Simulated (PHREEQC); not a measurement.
Part of a PHREEQC output (ion-association model, phreeqc.dat) (species under 1e-09 mol/kgw left out):

```
Initial solution 1.

-----------------------------Solution composition------------------------------

	Elements           Molality       Moles

	K                 2.600e-01   2.600e-01
	N(-3)             6.200e-01   6.200e-01
	S(6)              1.300e-01   1.300e-01

----------------------------Description of solution----------------------------

                                       pH  =   9.903      Charge balance
                                       pe  =   4.000
    Specific Conductance (µS/cm,  90°C)  = 55243
                        Density (g/cm³)  =   0.99942
                               Volume (L)  =   1.03394
                        Activity of water  =   0.984
                 Ionic strength (mol/kgw)  =   2.872e-01
                       Mass of water (kg)  =   1.000e+00
                 Total alkalinity (eq/kg)  =   6.200e-01
                       Temperature (°C)  =  90.00
                           Pressure (atm)  = 500.00
                  Electrical balance (eq)  =   1.121e-12
 Percent error, 100*(Cat-|An|)/(Cat+|An|)  =   0.00
                               Iterations  =   8
                                  Total H  = 1.128867e+02
                                  Total O  = 5.603333e+01

----------------------------Distribution of species----------------------------

                                               Log       Log       Log    mole V
   Species          Molality    Activity  Molality  Activity     Gamma  cm³/mol

   OH-             7.111e-03   4.637e-03    -2.148    -2.334    -0.186     -5.90
   H2O             5.551e+01   9.836e-01     1.744    -0.007     0.000     18.25
K             2.600e-01
   K+              2.060e-01   1.357e-01    -0.686    -0.868    -0.181     11.47
   KSO4-           5.399e-02   3.793e-02    -1.268    -1.421    -0.153     33.61
N(-3)         6.200e-01
   NH3             6.129e-01   6.548e-01    -0.213    -0.184     0.029     24.75
   NH4+            6.130e-03   3.789e-03    -2.213    -2.421    -0.209     18.76
   NH4SO4-         9.811e-04   6.962e-04    -3.008    -3.157    -0.149     46.56
S(6)          1.300e-01
   SO4-2           7.503e-02   1.686e-02    -1.125    -1.773    -0.648     17.79
   KSO4-           5.399e-02   3.793e-02    -1.268    -1.421    -0.153     33.61
   NH4SO4-         9.811e-04   6.962e-04    -3.008    -3.157    -0.149     46.56
   HSO4-           1.079e-09   7.653e-10    -8.967    -9.116    -0.149     40.73

------------------------------Saturation indices-------------------------------

  Phase               SI** log IAP   log K(363 K, 500 atm)

  H2(g)           -28.07    -31.39   -3.32  H2
  H2O(g)           -0.04     -0.01    0.03  H2O
  NH3(g)           -0.73     -0.18    0.55  NH3
  O2(g)            -9.42    -12.77   -3.35  O2

**For a gas, SI = log10(fugacity). Fugacity = pressure * phi / 1 atm.
  For ideal gases, phi = 1.
```

Q: What share of the S does its main species hold, and what mean charge does dissolved S carry?

A: SO4-2 holds 58 % of the S; over all its species the charge per S is -1.58.

No solid was allowed to form. Under pressure, the constants of complexes without a molar volume in the database are unreliable. Constants without temperature data keep their 25 °C values here. Rows of some solids may be left out of the saturation table. The pe isn't typed and stays at its default of 4, so the indices of metals, sulfur and redox gases mean little. Solids whose constants lack an enthalpy keep their 25 °C log K in the table. Solids without a molar volume get a wrong pressure term in the table.
